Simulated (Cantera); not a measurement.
Input: 1 mol CHF₃, 0.52 mol HCl, held at 2252 °C and 1.33 mbar.

Equilibrium computed with Cantera from the NASA thermochemical tables; the gas is ideal and each condensed phase is pure. Candidate condensed phases: C, C₆H₆, C₇H₈, C₈H₁₈; 118 gas species. Equilibrium is a limit: real reactors are often held back by kinetics, nucleation or transport.

Base state: HF 0.437, F 0.379, Cl 0.150, CF₂ 0.0183, CF 0.0134, H 0.00151, C₃ 0.000548, HCl 0.000544 (mole fractions); condensed: C(graphite).

Task: What changes in the equilibrium state with this change: temperature from 2252 °C to 3025 °C?

Result: 
```tsv
species	before	after
F	0.379	0.470
H	0.00151	0.199
Cl	0.150	0.100
HF	0.437	0.0932
C	0.000175	0.0860
C₂	5.07e-5	0.0133
CF₂	0.0183	8.01e-5
C₃	0.000548	0.0212
CF	0.0134	0.0163
CF₃	2.18e-5	2.01e-9
CH	1.44e-8	1.81e-5
C₂H	1.37e-6	0.000203
H₂	3.88e-6	0.000400
C₄	3.76e-7	2.68e-5
C(graphite), mol	0.883	0
```

Task: What changes in the equilibrium state with this change: HCl from 0.52 to 2.2 mol?

Result: 
| species | before | after |
|---|---|---|
| HF | 0.437 | 0.534 |
| Cl | 0.150 | 0.381 |
| H | 0.00151 | 0.0303 |
| F | 0.379 | 0.0231 |
| CF₂ | 0.0183 | 6.83e-5 |
| HCl | 0.000544 | 0.0278 |
| CF | 0.0134 | 0.000816 |
| CF₃ | 2.18e-5 | 4.95e-9 |
| C₂H₂ (acetylene) | 4.66e-8 | 1.87e-5 |
| H₂ | 3.88e-6 | 0.00156 |
| C₂H | 1.37e-6 | 2.75e-5 |
| Cl₂ | 2.25e-6 | 1.47e-5 |
| C(graphite), mol | 0.883 | 0.984 |

Task: What changes in the equilibrium state with this change: temperature from 2252 °C to 777 °C?

Result: 
```tsv
species	before	after
HF	0.437	0.560
CF₄	3.87e-6	0.222
HCl	0.000544	0.178
F	0.379	3.70e-9
CF	0.0134	<1e-9
CF₂	0.0183	3.52e-8
Cl₂	2.25e-6	0.0343
Cl	0.150	0.00402
H	0.00151	<1e-9
CClF₃	3.05e-9	0.00197
C₃	0.000548	<1e-9
C	0.000175	<1e-9
C₂	5.07e-5	<1e-9
C(graphite), mol	0.883	0.537
```
Gases not in the tables: C₂F₆ and larger saturated fluorocarbons.
